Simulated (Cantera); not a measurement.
Reactions in the system C-Cl-H-Ti

Source: NASA polynomial tables (part measured, part estimated), evaluated in Cantera. Values are per mole of reaction as written; species without (g) are pure solids or liquids, kept so even where they would boil at 1 bar. TiC: taken at fixed stoichiometry.

3 CH₃Cl(g) + 4 Ti → 3 TiC + 9 H(g) + TiCl₃(g)

| T (K) | ΔH° (kJ) | ΔS° (J/K) | ΔG° (kJ) | log10 K |
|---|---|---|---|---|
| 300 | 1116.5 | 597.1 | 937.4 | -163.21 |
| 498 | 1143.4 | 666.1 | 811.7 | -85.13 |
| 523 | 1146.6 | 672.3 | 794.9 | -79.39 |
| 548 | 1149.7 | 678.1 | 778.1 | -74.16 |
| 573 | 1152.7 | 683.6 | 761.0 | -69.37 |
| 598 | 1155.7 | 688.6 | 743.9 | -64.98 |
| 623 | 1158.5 | 693.3 | 726.6 | -60.92 |
| 648 | 1161.3 | 697.7 | 709.2 | -57.17 |

CCl₄(g) + CH₂Cl₂(g) + 6 TiCl₂ → 6 TiCl₃ + C₂H₂(g)

| T (K) | ΔH° (kJ) | ΔS° (J/K) | ΔG° (kJ) | log10 K |
|---|---|---|---|---|
| 300 | -818.1 | -64.6 | -798.7 | 139.07 |
| 498 | -807.5 | -36.8 | -789.2 | 82.78 |
| 523 | -806.6 | -35.0 | -788.3 | 78.73 |
| 548 | -805.8 | -33.5 | -787.5 | 75.06 |
| 573 | -805.0 | -32.1 | -786.6 | 71.71 |
| 598 | -804.3 | -30.9 | -785.8 | 68.64 |
| 623 | -803.7 | -29.8 | -785.1 | 65.82 |
| 648 | -803.0 | -28.8 | -784.4 | 63.23 |

C₂H₆(g) + 4 TiC → 3 C₂H₂(g) + 4 Ti

```tsv
T (K)	ΔH° (kJ)	ΔS° (J/K)	ΔG° (kJ)	log10 K
300	1505.0	399.8	1385.0	-241.15
498	1510.8	415.4	1303.9	-136.76
523	1511.2	416.2	1293.5	-129.19
548	1511.5	416.8	1283.1	-122.30
573	1511.8	417.2	1272.7	-116.02
598	1512.0	417.6	1262.3	-110.25
623	1512.2	417.9	1251.8	-104.95
648	1512.3	418.1	1241.4	-100.06
```

TiCl₂ + 3 CH₂Cl₂(g) → TiC + 8 Cl(g) + C₂H₆(g)

```
T (K)  ΔH° (kJ)  ΔS° (J/K)  ΔG° (kJ)  log10 K
-----  --------  ---------  --------  -------
300      1504.2      676.5    1301.2  -226.56
498      1510.8      693.6    1165.3  -122.23
523      1511.5      695.0    1148.0  -114.65
548      1512.2      696.3    1130.6  -107.77
573      1512.8      697.4    1113.2  -101.47
598      1513.4      698.5    1095.7   -95.71
623      1514.0      699.4    1078.2   -90.40
648      1514.5      700.3    1060.8   -85.50
```
